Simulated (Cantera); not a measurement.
Cantera run:

```python
import numpy as np
import cantera as ct

gas_names = """
    H2 O
""".split()
cond_names = """
    KOH(a) KOH(b) KOH(L) K(cr) K(L)
""".split()


# ... load() reads the species with a 1 bar reference pressure and builds the phases ...
species = {s.name: s for s in load("nasa_gas.yaml", gas_names) + load("nasa_condensed.yaml", cond_names)}
# Each term lists the table entries of one substance; the one whose range holds T is used.
reactions = {
    '2 KOH = H2(g) + 2 K + 2 O(g)':
        [(-2, ['KOH(a)', 'KOH(b)', 'KOH(L)']), (1, ['H2']), (2, ['K(cr)', 'K(L)']), (2, ['O'])],
}


def pick(names, T):
    return next(species[n] for n in names if species[n].thermo.min_temp <= T <= species[n].thermo.max_temp)


results = []
for label, terms in reactions.items():
    print(label)
    print("     T/K   dH/kJ  dS/(J/K)   dG/kJ   log10 K")
    for T in [523, 673, 823, 973, 1123, 1273]:
        used = [(nu, pick(names, T)) for nu, names in terms]
        dH = sum(nu * s.thermo.h(T) for nu, s in used) / 1e6
        dS = sum(nu * s.thermo.s(T) for nu, s in used) / 1e3
        dG = dH - T * dS / 1e3
        logK = -dG * 1e6 / (ct.gas_constant * T * np.log(10))
        results.append((label, T, dH, dS, dG, logK, [s.name for _, s in used]))
        print(f"{T:8g} {dH:8.1f} {dS:8.1f} {dG:8.1f} {logK:8.2f}")
```

Result:

```
2 KOH = H2(g) + 2 K + 2 O(g)
     T/K   dH/kJ  dS/(J/K)   dG/kJ   log10 K
     523   1337.2    408.0   1123.8  -112.23
     673   1333.3    401.6   1063.0   -82.51
     823   1310.9    369.3   1007.0   -63.91
     973   1305.8    363.6    952.0   -51.11
    1123   1301.1    359.1    897.8   -41.76
    1273   1296.9    355.6    844.2   -34.64
```

Standard-state values (1 bar) from the NASA 1993 polynomials, evaluated with Cantera. Condensed species are held in their standard states even where they would react or evaporate.
